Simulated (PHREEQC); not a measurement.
Part of a PHREEQC output (ion-association model, wateq4f.dat) (species under 1e-09 mol/kgw left out):

```
Initial solution 1.

-----------------------------Solution composition------------------------------

	Elements           Molality       Moles

	Ba                1.700e-03   1.700e-03
	Cl                3.400e-03   3.400e-03
	F                 4.400e-02   4.400e-02
	Na                4.400e-02   4.400e-02
	Si                4.400e-05   4.400e-05

----------------------------Description of solution----------------------------

                                       pH  =   7.541      Charge balance
                                       pe  =   4.000
                        Activity of water  =   0.998
                 Ionic strength (mol/kgw)  =   4.840e-02
                       Mass of water (kg)  =   1.000e+00
                 Total alkalinity (eq/kg)  =  -4.873e-15
                       Temperature (°C)  =  50.00
                  Electrical balance (eq)  =  -6.975e-14
 Percent error, 100*(Cat-|An|)/(Cat+|An|)  =  -0.00
                               Iterations  =   4
                                  Total H  = 1.110126e+02
                                  Total O  = 5.550639e+01

----------------------------Distribution of species----------------------------

                                               Log       Log       Log    mole V
   Species          Molality    Activity  Molality  Activity     Gamma  cm³/mol

   OH-             2.286e-06   1.843e-06    -5.641    -5.734    -0.094     (0)
   H+              3.385e-08   2.875e-08    -7.470    -7.541    -0.071      0.00
   H2O             5.551e+01   9.984e-01     1.744    -0.001     0.000     18.23
Ba            1.700e-03
   Ba+2            1.700e-03   7.692e-04    -2.770    -3.114    -0.344     (0)
   BaOH+           1.103e-09   9.050e-10    -8.957    -9.043    -0.086     (0)
Cl            3.400e-03
   Cl-             3.400e-03   2.745e-03    -2.469    -2.561    -0.093     (0)
F             4.400e-02
   F-              4.329e-02   3.490e-02    -1.364    -1.457    -0.094     (0)
   NaF             7.032e-04   7.111e-04    -3.153    -3.148     0.005     (0)
   HF              2.385e-06   2.412e-06    -5.623    -5.618     0.005     (0)
   HF2-            4.528e-07   3.650e-07    -6.344    -6.438    -0.094     (0)
Na            4.400e-02
   Na+             4.330e-02   3.541e-02    -1.364    -1.451    -0.087     (0)
   NaF             7.032e-04   7.111e-04    -3.153    -3.148     0.005     (0)
Si            4.400e-05
   H4SiO4          4.342e-05   4.390e-05    -4.362    -4.358     0.005     (0)
   H3SiO4-         5.843e-07   4.739e-07    -6.233    -6.324    -0.091     (0)

------------------------------Saturation indices-------------------------------

  Phase               SI** log IAP   log K(323 K,   1 atm)

  BaF2             -0.33     -6.03   -5.70  BaF2
  Chalcedony       -1.07     -4.36   -3.28  SiO2
  Cristobalite     -1.08     -4.36   -3.28  SiO2
  H2(g)           -23.08    -26.33   -3.25  H2
  H2O(g)           -0.91     -0.00    0.91  H2O
  Halite           -5.65     -4.01    1.63  NaCl
  O2(g)           -29.24    -32.27   -3.03  O2
  Quartz           -0.72     -4.36   -3.64  SiO2
  Silicagel        -1.59     -4.36   -2.77  SiO2
  SiO2(a)          -1.83     -4.36   -2.52  SiO2

**For a gas, SI = log10(fugacity). Fugacity = pressure * phi / 1 atm.
  For ideal gases, phi = 1.
```

### Question
What share of the Si does its main species hold, and what mean charge does dissolved Si carry?

### Answer
H4SiO4 holds 99 % of the Si; over all its species the charge per Si is -0.01.

No solid was allowed to form. At this temperature some constants are extrapolated from 25 °C, and those without enthalpy data are left unchanged. SiF6-2 is the database's only silicon fluoride. Rows of some solids may be left out of the saturation table. The pe isn't typed and stays at its default of 4, so the indices of metals, sulfur and redox gases mean little. Solids whose constants lack an enthalpy keep their 25 °C log K in the table.
